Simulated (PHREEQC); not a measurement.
Part of a PHREEQC output (ion-association model, phreeqc.dat) (species under 1e-09 mol/kgw left out):

```
Initial solution 1.

-----------------------------Solution composition------------------------------

	Elements           Molality       Moles

	C(4)              6.700e-02   6.700e-02
	K                 1.340e-01   1.340e-01

----------------------------Description of solution----------------------------

                                       pH  =  10.444      Charge balance
                                       pe  =   4.000
    Specific Conductance (µS/cm,  80°C)  = 36209
                        Density (g/cm³)  =   0.97979
                               Volume (L)  =   1.03027
                        Activity of water  =   0.996
                 Ionic strength (mol/kgw)  =   1.906e-01
                       Mass of water (kg)  =   1.000e+00
                 Total alkalinity (eq/kg)  =   1.340e-01
                       Total CO2 (mol/kg)  =   6.700e-02
                       Temperature (°C)  =  80.00
                  Electrical balance (eq)  =   4.680e-15
 Percent error, 100*(Cat-|An|)/(Cat+|An|)  =   0.00
                               Iterations  =   9
                                  Total H  = 1.110333e+02
                                  Total O  = 5.571764e+01

----------------------------Distribution of species----------------------------

                                               Log       Log       Log    mole V
   Species          Molality    Activity  Molality  Activity     Gamma  cm³/mol

   OH-             1.042e-02   7.140e-03    -1.982    -2.146    -0.164     -3.80
   H2O             5.551e+01   9.964e-01     1.744    -0.002     0.000     18.54
C(4)          6.700e-02
   CO3-2           5.658e-02   1.577e-02    -1.247    -1.802    -0.555     -6.97
   HCO3-           1.042e-02   7.573e-03    -1.982    -2.121    -0.139     26.45
   CO2             5.702e-07   5.958e-07    -6.244    -6.225     0.019     37.40
K             1.340e-01
   K+              1.340e-01   9.238e-02    -0.873    -1.034    -0.162     10.38

------------------------------Saturation indices-------------------------------

  Phase               SI** log IAP   log K(353 K,   1 atm)

  CO2(g)           -4.33     -6.22   -1.90  CO2
  H2(g)           -29.11    -32.24   -3.13  H2
  H2O(g)           -0.34     -0.00    0.33  H2O
  O2(g)            -9.82    -12.92   -3.11  O2

**For a gas, SI = log10(fugacity). Fugacity = pressure * phi / 1 atm.
  For ideal gases, phi = 1.
```

Question: What share of the C does its main species hold, and what mean charge does dissolved C carry?

Answer: CO3-2 holds 84 % of the C; over all its species the charge per C is -1.84.

This is a speciation only: nothing precipitates in the calculation. Constants without temperature data keep their 25 °C values here. Rows of some solids may be left out of the saturation table. The pe isn't typed and stays at its default of 4, so the indices of metals, sulfur and redox gases mean little. Solids whose constants lack an enthalpy keep their 25 °C log K in the table.
